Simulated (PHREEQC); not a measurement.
Part of a PHREEQC output (ion-association model, wateq4f.dat) (species under 1e-09 mol/kgw left out):

```
Initial solution 1.

-----------------------------Solution composition------------------------------

	Elements           Molality       Moles

	Cl                3.400e-03   3.400e-03
	Cu(2)             1.700e-03   1.700e-03
	Na                9.200e-02   9.200e-02
	S(6)              4.648e-02   4.648e-02

----------------------------Description of solution----------------------------

                                       pH  =   3.680      Charge balance
                                       pe  =   4.000
                        Activity of water  =   0.998
                 Ionic strength (mol/kgw)  =   1.269e-01
                       Mass of water (kg)  =   1.000e+00
                 Total alkalinity (eq/kg)  =  -9.600e-04
                       Temperature (°C)  =  55.00
                  Electrical balance (eq)  =  -2.347e-12
 Percent error, 100*(Cat-|An|)/(Cat+|An|)  =  -0.00
                               Iterations  =   6
                                  Total H  = 1.110134e+02
                                  Total O  = 5.569214e+01

----------------------------Distribution of species----------------------------

                                               Log       Log       Log    mole V
   Species          Molality    Activity  Molality  Activity     Gamma  cm³/mol

   H+              2.588e-04   2.089e-04    -3.587    -3.680    -0.093      0.00
   H2O             5.551e+01   9.977e-01     1.744    -0.001     0.000     18.28
Cl            3.400e-03
   Cl-             3.390e-03   2.490e-03    -2.470    -2.604    -0.134     (0)
   CuCl+           9.990e-06   7.398e-06    -5.000    -5.131    -0.130     (0)
   CuCl2           1.290e-08   1.328e-08    -7.889    -7.877     0.013     (0)
Cu(2)         1.700e-03
   CuSO4           8.722e-04   8.980e-04    -3.059    -3.047     0.013     (0)
   Cu+2            8.178e-04   2.906e-04    -3.087    -3.537    -0.449     (0)
   CuCl+           9.990e-06   7.398e-06    -5.000    -5.131    -0.130     (0)
   CuOH+           1.874e-08   1.388e-08    -7.727    -7.858    -0.130     (0)
   CuCl2           1.290e-08   1.328e-08    -7.889    -7.877     0.013     (0)
   Cu2(OH)2+2      3.858e-09   1.262e-09    -8.414    -8.899    -0.485     (0)
Na            9.200e-02
   Na+             8.566e-02   6.484e-02    -1.067    -1.188    -0.121     (0)
   NaSO4-          6.344e-03   4.843e-03    -2.198    -2.315    -0.117     (0)
S(6)          4.648e-02
   SO4-2           3.856e-02   1.254e-02    -1.414    -1.902    -0.488     (0)
   NaSO4-          6.344e-03   4.843e-03    -2.198    -2.315    -0.117     (0)
   CuSO4           8.722e-04   8.980e-04    -3.059    -3.047     0.013     (0)
   HSO4-           7.012e-04   5.254e-04    -3.154    -3.280    -0.125     (0)

------------------------------Saturation indices-------------------------------

  Phase               SI** log IAP   log K(328 K,   1 atm)

  Antlerite        -6.09      2.20    8.29  Cu3(OH)4SO4
  Atacamite        -4.73      1.36    6.09  Cu2(OH)3Cl
  Brochantite      -9.31      6.03   15.34  Cu4(OH)6SO4
  Chalcanthite     -2.90     -5.44   -2.54  CuSO4:5H2O
  Cu(OH)2          -3.80      3.82    7.62  Cu(OH)2
  CuOCuSO4        -10.76     -1.62    9.15  CuO:CuSO4
  CuSO4            -7.23     -5.44    1.79  CuSO4
  H2(g)           -15.36    -18.63   -3.27  H2
  H2O(g)           -0.81     -0.00    0.80  H2O
  Halite           -5.44     -3.79    1.64  NaCl
  Langite          -8.11      6.02   14.14  Cu4(OH)6SO4:H2O
  Melanothallite  -11.65     -8.74    2.90  CuCl2
  Mirabilite       -4.45     -4.29    0.16  Na2SO4:10H2O
  O2(g)           -43.28    -46.33   -3.05  O2
  Tenorite         -2.78      3.82    6.60  CuO
  Thenardite       -4.06     -4.28   -0.22  Na2SO4

**For a gas, SI = log10(fugacity). Fugacity = pressure * phi / 1 atm.
  For ideal gases, phi = 1.
```

Question: What share of the S does its main species hold, and what mean charge does dissolved S carry?

Answer: SO4-2 holds 83 % of the S; over all its species the charge per S is -1.81.

Precipitation was switched off in this run. Complexes and solids missing from the database can't appear. Constants without temperature data keep their 25 °C values here. Rows of some solids may be left out of the saturation table. The pe isn't typed and stays at its default of 4, so the indices of metals, sulfur and redox gases mean little. Solids whose constants lack an enthalpy keep their 25 °C log K in the table.
